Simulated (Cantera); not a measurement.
Feed: 1 mol CHF3, 0.027 mol Si, 6.2 mol H2, equilibrated at 850 K and 3.40 Pa.

These are equilibrium values from Cantera (NASA tables, ideal gas, pure condensed phases), not measurements of a reactor. Candidate condensed phases: C, C6H6, C7H8, C8H18, Si, SiC; 113 gas species. Equilibrium is a limit: real reactors are often held back by kinetics, nucleation or transport.

Base state: H2 0.643, HF 0.354, SiF4 0.00330 (mole fractions); condensed: C(graphite).

Problem. What changes in the equilibrium state with this change: pressure from 3.40 Pa to 10.0 mbar?

Solution. 
```
species            before    after
----------------  -------  -------
H2                  0.643    0.639
HF                  0.354    0.355
SiF4              0.00330  0.00331
CH4               8.74e-6  0.00254
C(graphite), mol    1.000    0.979
```
